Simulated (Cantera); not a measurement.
## Silicon carbide growth: SiF₄ + C₃H₈ + H₂

Charge: 1 mol SiF₄, 0.012 mol C₃H₈, a varied amount of H₂, held at 75.0 Torr.

These are equilibrium values from Cantera (NASA tables, ideal gas, pure condensed phases), not measurements of a reactor. Candidate condensed phases: C, C₆H₆, C₇H₈, C₈H₁₈, Si, SiC; 113 gas species. The tables' values for SiF₂, SiF₃ are old estimates. The numbers say what is thermodynamically allowed, not how fast it happens.

Stable condensed phases:

```
T in K \ n(H₂) in mol
         2.4 4.8 7.2 9.6  12  14  17  19  22  24  26  29  31
   2425    A   B   B   B   B   B   B   B   B   B   B   B   B
   2325    A   B   B   B   B   B   B   B   B   B   B   B   B
   2225    A   A   B   B   B   B   B   B   B   B   B   B   B
   2125    A   A   A   A   B   B   B   B   B   B   B   B   B
   2025    A   A   A   A   A   A   A   C   C   C   C   C   C
   1925    A   A   A   A   A   A   D   C   C   C   C   C   C
   1825    A   A   A   A   A   D   D   C   C   C   C   C   C
   1725    A   A   A   A   D   D   D   C   C   C   C   C   C
   1625    A   A   A   D   D   D   D   D   C   C   C   C   C
   1525    A   A   A   D   D   D   D   D   D   D   C   C   C
   1425    A   A   A   A   D   D   D   D   D   D   D   D   D
   1325    A   A   A   A   A   A   D   D   D   D   D   D   D
   1225    A   A   A   A   A   A   A   A   A   A   A   B   B
```

A: C; B: gas only; C: SiC; D: C + SiC.
